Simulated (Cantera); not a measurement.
A Cantera script and what it prints.

```python
import numpy as np
import cantera as ct

gas_names = """
    OH H2
""".split()
cond_names = """
    VO(s) VO(L) V2O3(s) V2O3(L)
""".split()


# ... load() reads the species with a 1 bar reference pressure and builds the phases ...
species = {s.name: s for s in load("nasa_gas.yaml", gas_names) + load("nasa_condensed.yaml", cond_names)}
# Each term lists the table entries of one substance; the one whose range holds T is used.
reactions = {
    '4 VO + 2 OH(g) = H2(g) + 2 V2O3':
        [(-4, ['VO(s)', 'VO(L)']), (-2, ['OH']), (1, ['H2']), (2, ['V2O3(s)', 'V2O3(L)'])],
}


def pick(names, T):
    return next(species[n] for n in names if species[n].thermo.min_temp <= T <= species[n].thermo.max_temp)


results = []
for label, terms in reactions.items():
    print(label)
    print("     T/K   dH/kJ  dS/(J/K)   dG/kJ   log10 K")
    for T in [675, 875, 1075, 1275, 1475]:
        used = [(nu, pick(names, T)) for nu, names in terms]
        dH = sum(nu * s.thermo.h(T) for nu, s in used) / 1e6
        dS = sum(nu * s.thermo.s(T) for nu, s in used) / 1e3
        dG = dH - T * dS / 1e3
        logK = -dG * 1e6 / (ct.gas_constant * T * np.log(10))
        results.append((label, T, dH, dS, dG, logK, [s.name for _, s in used]))
        print(f"{T:8g} {dH:8.1f} {dS:8.1f} {dG:8.1f} {logK:8.2f}")
```

Output:

```
4 VO + 2 OH(g) = H2(g) + 2 V2O3
     T/K   dH/kJ  dS/(J/K)   dG/kJ   log10 K
     675   -786.1   -190.8   -657.3    50.87
     875   -784.6   -188.8   -619.4    36.97
    1075   -784.0   -188.2   -581.7    28.26
    1275   -783.8   -188.0   -544.1    22.29
    1475   -783.9   -188.1   -506.5    17.94
```

Source: NASA polynomial tables (part measured, part estimated), evaluated in Cantera. VO: taken at fixed stoichiometry. Condensed species are held in their standard states even where they would react or evaporate.
